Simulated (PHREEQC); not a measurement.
PHREEQC input (ion-association model, phreeqc.dat):

```
SOLUTION 1
  temp 25
  units mol/kgw
  pH 7 charge
  S(6) 0.25
  Na 0.25024
  P 0.0048
  K 0.0096
  Cl 0.00024
END
```

Output (species under 1e-12 mol/kgw left out):

```
Initial solution 1.

-----------------------------Solution composition------------------------------

	Elements           Molality       Moles

	Cl                2.400e-04   2.400e-04
	K                 9.600e-03   9.600e-03
	Na                2.502e-01   2.502e-01
	P                 4.800e-03   4.800e-03
	S(6)              2.500e-01   2.500e-01

----------------------------Description of solution----------------------------

                                       pH  =   1.169      Charge balance
                                       pe  =   4.000
    Specific Conductance (µS/cm,  25°C)  = 43848
                        Density (g/cm³)  =   1.01960
                               Volume (L)  =   1.01105
                        Activity of water  =   0.990
                 Ionic strength (mol/kgw)  =   4.025e-01
                       Mass of water (kg)  =   1.000e+00
                 Total alkalinity (eq/kg)  =  -2.452e-01
                       Temperature (°C)  =  25.00
                  Electrical balance (eq)  =  -4.291e-14
 Percent error, 100*(Cat-|An|)/(Cat+|An|)  =  -0.00
                               Iterations  =  11
                                  Total H  = 1.112672e+02
                                  Total O  = 5.652542e+01

----------------------------Distribution of species----------------------------

                                               Log       Log       Log    mole V
   Species          Molality    Activity  Molality  Activity     Gamma  cm³/mol

   H+              8.787e-02   6.781e-02    -1.056    -1.169    -0.113      0.00
   H2O             5.551e+01   9.901e-01     1.744    -0.004     0.000     18.07
Cl            2.400e-04
   Cl-             2.400e-04   1.595e-04    -3.620    -3.797    -0.177     18.63
K             9.600e-03
   K+              8.636e-03   5.692e-03    -2.064    -2.245    -0.181      9.50
   KSO4-           9.638e-04   6.788e-04    -3.016    -3.168    -0.152     34.67
   KHPO4-          6.583e-12   4.636e-12   -11.182   -11.334    -0.152     39.14
Na            2.502e-01
   Na+             2.302e-01   1.660e-01    -0.638    -0.780    -0.142     -0.71
   NaSO4-          2.005e-02   1.412e-02    -1.698    -1.850    -0.152     19.37
   NaHPO4-         1.920e-10   1.352e-10    -9.717    -9.869    -0.152     62.21
P             4.800e-03
   H3PO4           4.152e-03   4.555e-03    -2.382    -2.341     0.040     47.41
   H2PO4-          6.478e-04   4.563e-04    -3.189    -3.341    -0.152     34.23
   HPO4-2          1.798e-09   4.178e-10    -8.745    -9.379    -0.634      8.98
   NaHPO4-         1.920e-10   1.352e-10    -9.717    -9.869    -0.152     62.21
   KHPO4-          6.583e-12   4.636e-12   -11.182   -11.334    -0.152     39.14
S(6)          2.500e-01
   HSO4-           1.532e-01   1.119e-01    -0.815    -0.951    -0.136     40.81
   SO4-2           7.580e-02   1.697e-02    -1.120    -1.770    -0.650     16.79
   NaSO4-          2.005e-02   1.412e-02    -1.698    -1.850    -0.152     19.37
   KSO4-           9.638e-04   6.788e-04    -3.016    -3.168    -0.152     34.67

------------------------------Saturation indices-------------------------------

  Phase               SI** log IAP   log K(298 K,   1 atm)

  H2(g)           -10.39    -13.49   -3.10  H2
  H2O(g)           -1.51     -0.00    1.50  H2O
  Halite           -6.15     -4.58    1.57  NaCl
  O2(g)           -62.52    -65.41   -2.89  O2
  Sylvite          -6.94     -6.04    0.90  KCl

**For a gas, SI = log10(fugacity). Fugacity = pressure * phi / 1 atm.
  For ideal gases, phi = 1.
```

Precipitation was switched off in this run. Rows of some solids may be left out of the saturation table. The pe isn't typed and stays at its default of 4, so the indices of metals, sulfur and redox gases mean little.
